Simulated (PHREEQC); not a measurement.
Consider water at 25 °C with 3 mmol/kgw CuSO4 and 2.8 mmol/kgw KCl. Closed to the air; pH follows from the charge balance.

Computed with PHREEQC (ion-association model, wateq4f.dat).

Problem. Give the saturation index SI = log(IAP/K) of Brochantite (Cu4(OH)6SO4), Cu(OH)2 (Cu(OH)2), Atacamite (Cu2(OH)3Cl), before anything precipitates. Which could form?

Solution. Brochantite +1.39; Cu(OH)2 -1.20; Atacamite -0.18. Supersaturated: Brochantite. (pH 5.12.)
